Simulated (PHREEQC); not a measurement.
A PHREEQC input (ion-association model, phreeqc.dat):

```
SOLUTION 1
  temp 40
  units ug/L
  pH 6.46
  pe -1.1
  Na 2540
  K 181
  Ca 33.3
  Mg 205
  Cl 2600
  S(6) 2750 as SO4
  Alkalinity 19 as HCO3
  Si 6.04 as SiO2
  Mn(2) 13.2
  B 0.205
  Sr 24.2
END
USE solution 1
EQUILIBRIUM_PHASES 1
  Quartz 0 0.5
  Gypsum 0 0
  CO2(g) -3.4 10
END
```

The run finishes without an error or a warning.

Its last state differs from that of the intended input:

```
quantity                    as run  intended
------------------------  --------  --------
pH                            5.69      7.64
ionic strength (mol/kgw)  0.000173     0.148
NaSO4- (mol/kgw)           1.62e-8   0.00386
MgSO4 (mol/kgw)            7.13e-8   0.00370
HCO3- (mol/kgw)            2.36e-6  0.000275
KSO4- (mol/kgw)            1.12e-9  0.000250
SI of Celestite (SrSO4)      -4.42     +0.36
```

Problem. One thing in the input isn't as intended. What explains the difference?

Solution. This is not unique; one that fits is The fault: the units line changed with the numbers kept. The line should read `units mg/L` where the input has `units ug/L`.
